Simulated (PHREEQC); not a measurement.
Part of a PHREEQC output (ion-association model, wateq4f.dat) (species under 1e-09 mol/kgw left out):

```
Initial solution 1.

-----------------------------Solution composition------------------------------

	Elements           Molality       Moles

	C(4)              1.720e-04   1.720e-04  Equilibrium with CO2(g)
	K                 7.200e-04   7.200e-04
	P                 5.500e-04   5.500e-04
	S(6)              1.301e-01   1.301e-01

----------------------------Description of solution----------------------------

                                       pH  =   0.945      Charge balance
                                       pe  =   4.000
                        Activity of water  =   0.995
                 Ionic strength (mol/kgw)  =   1.552e-01
                       Mass of water (kg)  =   1.000e+00
                 Total alkalinity (eq/kg)  =  -2.600e-01
                       Total CO2 (mol/kg)  =   1.720e-04
                       Temperature (°C)  =  55.00
                  Electrical balance (eq)  =  -1.076e-16
 Percent error, 100*(Cat-|An|)/(Cat+|An|)  =  -0.00
                               Iterations  =  16
                                  Total H  = 1.112735e+02
                                  Total O  = 5.602910e+01

----------------------------Distribution of species----------------------------

                                               Log       Log       Log    mole V
   Species          Molality    Activity  Molality  Activity     Gamma  cm³/mol

   H+              1.420e-01   1.134e-01    -0.848    -0.945    -0.097      0.00
   H2O             5.551e+01   9.954e-01     1.744    -0.002     0.000     18.28
C(4)          1.720e-04
   CO2             1.720e-04   1.783e-04    -3.764    -3.749     0.016     (0)
   HCO3-           1.078e-09   8.094e-10    -8.967    -9.092    -0.124     (0)
K             7.200e-04
   K+              6.916e-04   4.971e-04    -3.160    -3.304    -0.143     (0)
   KSO4-           2.841e-05   2.133e-05    -4.547    -4.671    -0.124     (0)
P             5.500e-04
   H3PO4           5.190e-04   5.379e-04    -3.285    -3.269     0.016     (0)
   H2PO4-          3.099e-05   2.327e-05    -4.509    -4.633    -0.124     (0)
S(6)          1.301e-01
   HSO4-           1.175e-01   8.635e-02    -0.930    -1.064    -0.134     (0)
   SO4-2           1.256e-02   3.795e-03    -1.901    -2.421    -0.520     (0)
   KSO4-           2.841e-05   2.133e-05    -4.547    -4.671    -0.124     (0)

------------------------------Saturation indices-------------------------------

  Phase               SI** log IAP   log K(328 K,   1 atm)

  CO2(g)           -2.00     -3.75   -1.75  CO2
  H2(g)            -9.89    -13.16   -3.27  H2
  H2O(g)           -0.81     -0.00    0.80  H2O
  O2(g)           -54.22    -57.27   -3.05  O2

**For a gas, SI = log10(fugacity). Fugacity = pressure * phi / 1 atm.
  For ideal gases, phi = 1.
```

### Question
What share of the S does its main species hold, and what mean charge does dissolved S carry?

### Answer
HSO4- holds 90 % of the S; over all its species the charge per S is -1.10.

Precipitation was switched off in this run. Species that the database lacks are ignored. H3PO4, which wateq4f.dat lacks, is added to it with the constant of phreeqc.dat. At this temperature some constants are extrapolated from 25 °C, and those without enthalpy data are left unchanged. Rows of some solids may be left out of the saturation table. The pe isn't typed and stays at its default of 4, so the indices of metals, sulfur and redox gases mean little. Solids whose constants lack an enthalpy keep their 25 °C log K in the table.
